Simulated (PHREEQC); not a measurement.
Part of a PHREEQC output (ion-association model, wateq4f.dat) (species under 1e-09 mol/kgw left out):

```
Initial solution 1.

-----------------------------Solution composition------------------------------

	Elements           Molality       Moles

	Mn(2)             7.500e-03   7.500e-03
	Ni                8.500e-02   8.500e-02
	S(6)              9.350e-02   9.350e-02

----------------------------Description of solution----------------------------

                                       pH  =   3.204      Charge balance
                                       pe  =   4.000
                        Activity of water  =   0.998
                 Ionic strength (mol/kgw)  =   2.017e-01
                       Mass of water (kg)  =   1.000e+00
                 Total alkalinity (eq/kg)  =  -2.000e-03
                       Temperature (°C)  =  25.00
                  Electrical balance (eq)  =   2.399e-14
 Percent error, 100*(Cat-|An|)/(Cat+|An|)  =   0.00
                               Iterations  =  11
                                  Total H  = 1.110144e+02
                                  Total O  = 5.588022e+01

----------------------------Distribution of species----------------------------

                                               Log       Log       Log    mole V
   Species          Molality    Activity  Molality  Activity     Gamma  cm³/mol

   H+              7.843e-04   6.253e-04    -3.106    -3.204    -0.098      0.00
   H2O             5.551e+01   9.975e-01     1.744    -0.001     0.000     18.07
Mn(2)         7.500e-03
   Mn+2            4.149e-03   1.355e-03    -2.382    -2.868    -0.486     (0)
   MnSO4           3.351e-03   3.510e-03    -2.475    -2.455     0.020     (0)
Ni            8.500e-02
   Ni+2            4.614e-02   1.430e-02    -1.336    -1.845    -0.509     (0)
   NiSO4           3.876e-02   4.060e-02    -1.412    -1.391     0.020     (0)
   Ni(SO4)2-2      1.025e-04   3.176e-05    -3.989    -4.498    -0.509     (0)
   NiOH+           4.220e-09   3.148e-09    -8.375    -8.502    -0.127     (0)
S(6)          9.350e-02
   SO4-2           4.997e-02   1.457e-02    -1.301    -1.837    -0.535     (0)
   NiSO4           3.876e-02   4.060e-02    -1.412    -1.391     0.020     (0)
   MnSO4           3.351e-03   3.510e-03    -2.475    -2.455     0.020     (0)
   HSO4-           1.216e-03   8.855e-04    -2.915    -3.053    -0.138     (0)
   Ni(SO4)2-2      1.025e-04   3.176e-05    -3.989    -4.498    -0.509     (0)

------------------------------Saturation indices-------------------------------

  Phase               SI** log IAP   log K(298 K,   1 atm)

  Birnessite      -25.66     17.95   43.60  MnO2
  Bunsenite        -7.89      4.56   12.45  NiO
  H2(g)           -14.41    -17.56   -3.15  H2
  H2O(g)           -1.51     -0.00    1.51  H2O
  Hausmannite     -36.01     25.02   61.03  Mn3O4
  Manganite       -14.60     10.74   25.34  MnOOH
  MnSO4            -7.37     -4.70    2.67  MnSO4
  Morenosite       -1.33     -3.69   -2.36  NiSO4:7H2O
  Ni(OH)2          -6.24      4.56   10.80  Ni(OH)2
  Ni4(OH)6SO4     -22.00     10.00   32.00  Ni4(OH)6SO4
  Nsutite         -24.62     17.95   42.56  MnO2
  O2(g)           -54.37    -57.27   -2.89  O2
  Pyrochroite     -11.66      3.54   15.20  Mn(OH)2
  Pyrolusite      -23.43     17.95   41.38  MnO2
  Retgersite       -1.65     -3.69   -2.04  NiSO4:6H2O

**For a gas, SI = log10(fugacity). Fugacity = pressure * phi / 1 atm.
  For ideal gases, phi = 1.
```

Task: What share of the Mn does its main species hold, and what mean charge does dissolved Mn carry?

Result: Mn+2 holds 55 % of the Mn; over all its species the charge per Mn is 1.11.

Precipitation was switched off in this run. Complexes and solids missing from the database can't appear. Rows of some solids may be left out of the saturation table. The pe isn't typed and stays at its default of 4, so the indices of metals, sulfur and redox gases mean little.
